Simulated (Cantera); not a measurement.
Premixed flame

A freely propagating, adiabatic, planar premixed flame of C2H6 : O2 : N2 = 1 : 3.76 : 18.1 (molar parts), equivalence ratio 0.93, unburnt at 400 K and 500000 Pa; mixture-averaged transport, grid criteria slope 0.08 and curve 0.16, no radiation.

Detailed kinetics in Cantera: GRI-Mech 3.0 (53 species, 325 reactions). Burning velocities carry a grid error of a few per cent, more on coarse grids.

```tsv
z (mm)	T (K)	u (m/s)	x C2H6	x O2	x C2H4	x C2H2	x NO2	x H2O2
-0.463	401	0.236	0.0437	0.164	8.52e-7	5.59e-8	<1e-8	3.22e-7
-0.309	405	0.239	0.0436	0.164	7.67e-6	4.86e-7	1.11e-8	2.23e-6
-0.232	420	0.248	0.0434	0.162	4.26e-5	2.61e-6	5.67e-8	9.59e-6
-0.154	512	0.304	0.0417	0.155	0.000363	2.12e-5	4.11e-7	5.46e-5
-0.0772	903	0.545	0.0293	0.119	0.00258	0.000146	1.77e-6	0.000221
-0.0386	1275	0.778	0.0127	0.0829	0.00462	0.000311	9.68e-7	0.000166
0	1649	1.01	0.000521	0.0442	0.00163	0.000416	4.49e-8	2.52e-6
0.0386	1811	1.11	2.07e-7	0.0260	2.35e-5	2.86e-5	1.70e-8	8.25e-7
0.0772	1882	1.14	<1e-8	0.0203	1.52e-7	4.46e-7	1.91e-8	6.40e-7
0.154	1955	1.18	<1e-8	0.0161	<1e-8	<1e-8	2.23e-8	4.19e-7
0.309	2010	1.21	<1e-8	0.0133	<1e-8	<1e-8	2.68e-8	2.47e-7
0.617	2043	1.23	<1e-8	0.0117	<1e-8	<1e-8	2.89e-8	1.41e-7
1.23	2059	1.24	<1e-8	0.0109	<1e-8	<1e-8	2.64e-8	8.77e-8
```
x: mole fraction of selected species; z is measured from the peak of heat release.

```json
{
 "laminar_burning_velocity": "23.5 cm/s",
 "thermal_thickness": "0.154 mm",
 "peak x(C2H4)": "0.00466",
 "peak x(C2H2)": "0.000457",
 "peak x(H2O2)": "0.000245",
 "grid_points": "151"
}
```
